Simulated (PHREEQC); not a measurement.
Part of a PHREEQC output (ion-association model, wateq4f.dat) (species under 1e-09 mol/kgw left out):

```
Initial solution 1.

-----------------------------Solution composition------------------------------

	Elements           Molality       Moles

	Cu(2)             3.600e-04   3.600e-04
	K                 1.500e-03   1.500e-03
	N(5)              1.002e-02   1.002e-02
	Pb                3.900e-03   3.900e-03

----------------------------Description of solution----------------------------

                                       pH  =   5.133      Charge balance
                                       pe  =   4.000
                        Activity of water  =   1.000
                 Ionic strength (mol/kgw)  =   1.364e-02
                       Mass of water (kg)  =   1.000e+00
                 Total alkalinity (eq/kg)  =   4.622e-14
                       Temperature (°C)  =  25.00
                  Electrical balance (eq)  =   5.000e-13
 Percent error, 100*(Cat-|An|)/(Cat+|An|)  =   0.00
                               Iterations  =   8
                                  Total H  = 1.110124e+02
                                  Total O  = 5.553628e+01

----------------------------Distribution of species----------------------------

                                               Log       Log       Log    mole V
   Species          Molality    Activity  Molality  Activity     Gamma  cm³/mol

   H+              8.156e-06   7.366e-06    -5.089    -5.133    -0.044      0.00
   OH-             1.533e-09   1.359e-09    -8.814    -8.867    -0.053     (0)
   H2O             5.551e+01   9.997e-01     1.744    -0.000     0.000     18.07
Cu(2)         3.600e-04
   Cu+2            3.594e-04   2.301e-04    -3.444    -3.638    -0.194     (0)
   CuOH+           3.518e-07   3.123e-07    -6.454    -6.505    -0.052     (0)
   Cu(OH)2         8.829e-08   8.857e-08    -7.054    -7.053     0.001     (0)
   Cu2(OH)2+2      6.843e-08   4.268e-08    -7.165    -7.370    -0.205     (0)
K             1.500e-03
   K+              1.500e-03   1.330e-03    -2.824    -2.876    -0.052     (0)
N(5)          1.002e-02
   NO3-            9.702e-03   8.579e-03    -2.013    -2.067    -0.053     (0)
   PbNO3+          3.183e-04   2.828e-04    -3.497    -3.548    -0.051     (0)
Pb            3.900e-03
   Pb+2            3.573e-03   2.229e-03    -2.447    -2.652    -0.205     (0)
   PbNO3+          3.183e-04   2.828e-04    -3.497    -3.548    -0.051     (0)
   PbOH+           6.638e-06   5.899e-06    -5.178    -5.229    -0.051     (0)
   Pb2OH+3         8.513e-07   2.944e-07    -6.070    -6.531    -0.461     (0)

------------------------------Saturation indices-------------------------------

  Phase               SI** log IAP   log K(298 K,   1 atm)

  Cu(OH)2          -2.01      6.63    8.64  Cu(OH)2
  Cu2(OH)3NO3      -3.18      6.06    9.24  Cu2(OH)3NO3
  H2(g)           -18.27    -21.42   -3.15  H2
  H2O(g)           -1.51     -0.00    1.51  H2O
  Litharge         -5.11      7.61   12.72  PbO
  Massicot         -5.30      7.61   12.91  PbO
  Minium          -32.58     41.11   73.69  Pb3O4
  O2(g)           -46.66    -49.55   -2.89  O2
  Pb(OH)2          -0.54      7.61    8.15  Pb(OH)2
  Pb2O(OH)2       -10.97     15.23   26.20  PbO:Pb(OH)2
  Pb2O3           -27.55     33.49   61.04  Pb2O3
  PbMetal         -14.92    -10.65    4.27  Pb
  PbO:0.3H2O       -5.37      7.61   12.98  PbO:0.33H2O
  Plattnerite     -23.42     25.88   49.30  PbO2
  Tenorite         -0.99      6.63    7.62  CuO

**For a gas, SI = log10(fugacity). Fugacity = pressure * phi / 1 atm.
  For ideal gases, phi = 1.
```

**Question.** What share of the Pb does its main species hold, and what mean charge does dissolved Pb carry?

**Answer.** Pb+2 holds 92 % of the Pb; over all its species the charge per Pb is 1.92.

No solid was allowed to form. Complexes and solids missing from the database can't appear. Rows of some solids may be left out of the saturation table. The pe isn't typed and stays at its default of 4, so the indices of metals, sulfur and redox gases mean little.
